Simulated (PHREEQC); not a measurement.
PHREEQC input (ion-association model, wateq4f.dat):

```
SOLUTION 1
  temp 25
  units mmol/kgw
  pH 7 charge
  S(-2) 0.63
END
```

Output (species under 1e-12 mol/kgw left out):

```
Initial solution 1.

-----------------------------Solution composition------------------------------

	Elements           Molality       Moles

	S(-2)             6.300e-04   6.300e-04

----------------------------Description of solution----------------------------

                                       pH  =   5.074      Charge balance
                                       pe  =   4.000
                        Activity of water  =   1.000
                 Ionic strength (mol/kgw)  =   8.461e-06
                       Mass of water (kg)  =   1.000e+00
                 Total alkalinity (eq/kg)  =   4.946e-19
                       Temperature (°C)  =  25.00
                  Electrical balance (eq)  =  -4.946e-19
 Percent error, 100*(Cat-|An|)/(Cat+|An|)  =  -0.00
                               Iterations  =   7
                                  Total H  = 1.110137e+02
                                  Total O  = 5.550622e+01

----------------------------Distribution of species----------------------------

                                               Log       Log       Log    mole V
   Species          Molality    Activity  Molality  Activity     Gamma  cm³/mol

   H+              8.461e-06   8.432e-06    -5.073    -5.074    -0.001      0.00
   OH-             1.191e-09   1.187e-09    -8.924    -8.925    -0.001     (0)
   H2O             5.551e+01   1.000e+00     1.744    -0.000     0.000     18.07
S(-2)         6.300e-04
   H2S             6.215e-04   6.215e-04    -3.207    -3.207     0.000     (0)
   HS-             8.459e-06   8.431e-06    -5.073    -5.074    -0.001     (0)

------------------------------Saturation indices-------------------------------

  Phase               SI** log IAP   log K(298 K,   1 atm)

  H2(g)           -18.15    -21.30   -3.15  H2
  H2O(g)           -1.51     -0.00    1.51  H2O
  H2S(g)           -2.21     -3.21   -1.00  H2S
  O2(g)           -46.89    -49.78   -2.89  O2
  Sulfur           10.11     -4.92  -15.03  S

**For a gas, SI = log10(fugacity). Fugacity = pressure * phi / 1 atm.
  For ideal gases, phi = 1.
```

No solid was allowed to form. The polysulfide entries of wateq4f.dat were taken out for this run. Rows of some solids may be left out of the saturation table. The pe isn't typed and stays at its default of 4, so the indices of metals, sulfur and redox gases mean little.
